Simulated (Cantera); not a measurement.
# Carbothermic reduction: SiO2 + C + H2

Feed: 1 mol SiO2, 0.87 mol C, a varied amount of H2, held at 0.880 bar.

These are equilibrium values from Cantera (NASA tables, ideal gas, pure condensed phases), not measurements of a reactor. Candidate condensed phases: C, C6H6, C7H8, C8H18, H2O, Si, SiC, SiO2; 123 gas species. Mutual solubility and eutectic melting of coexisting phases are not modelled. The tables hold silica as quartz up to 1696 K and as liquid above; real silica turns to tridymite and cristobalite and melts near 1996 K. The numbers say what is thermodynamically allowed, not how fast it happens.

Stable condensed phases:

```
T in °C \ n(H2) in mol
         0.37 0.57 0.77 0.97  1.2  1.4  1.6  1.8    2
   2302     A    A    B    B    B    B    B    B    B
   2202     A    A    A    A    A    B    B    B    B
   2102     A    A    A    A    A    A    A    A    A
   2002     A    A    A    A    A    A    A    A    A
   1902     A    A    A    A    A    A    A    A    A
   1802     A    A    A    A    A    A    A    A    A
   1702     C    C    C    C    C    C    C    C    C
   1602     C    C    C    C    C    C    C    C    C
   1502     C    C    C    C    C    C    C    C    C
   1402     D    D    D    D    D    C    C    C    C
   1302     D    D    D    D    D    D    D    D    D
   1202     D    D    D    D    D    D    D    D    D
   1102     D    D    D    D    D    D    D    D    D
   1002     E    D    D    D    D    D    D    D    D
```

A: SiO2; B: gas only; C: SiC + SiO2; D: C + SiC + SiO2; E: C + SiO2.
